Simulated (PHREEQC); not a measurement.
Predominance of Pb at 25 °C: total Pb 1e-08 mol/kgw, in an inert sodium salt; pH is set by adding NaOH or an inert acid, and the ionic strength runs from 0.10 to 0.42 mol/kgw over the map. No CO2 enters from the air. The second axis is log10 of total P in mol/kgw; Pb is present as Pb, under 0.21 atm of O2. Only these solids could form: Litharge, Hxypyromorphite.  Each point names the form that holds most of the Pb.

Model: ion-association model, wateq4f.dat, run in PHREEQC.

```
log total P | pH from 1 to 9 in steps of 0.67
  -1.2 | A  A  A  A  A  A  A  A  A  B  B  B  B
 -1.62 | A  A  A  A  A  A  A  A  A  B  B  B  B
 -2.03 | A  A  A  A  A  A  A  A  A  B  B  B  B
 -2.45 | A  A  A  A  A  A  A  A  A  B  B  B  B
 -2.87 | A  A  A  A  A  A  A  A  A  A  B  B  B
 -3.28 | A  A  A  A  A  A  A  A  A  A  B  B  B
  -3.7 | A  A  A  A  A  A  A  A  A  A  A  B  B
 -4.12 | A  A  A  A  A  A  A  A  A  A  A  C  C
 -4.53 | A  A  A  A  A  A  A  A  A  A  A  C  C
 -4.95 | A  A  A  A  A  A  A  A  A  A  A  C  C
 -5.37 | A  A  A  A  A  A  A  A  A  A  A  C  C
 -5.78 | A  A  A  A  A  A  A  A  A  A  A  C  C
  -6.2 | A  A  A  A  A  A  A  A  A  A  A  C  C
```

Key: A = Pb+2, B = Hxypyromorphite (solid), C = PbOH+.

Phases and species missing from the database can't appear, and slow reactions may keep a real system off this map. H3PO4, which wateq4f.dat lacks, is added to it with the constant of phreeqc.dat. The database has no phosphate complexes of Pb.
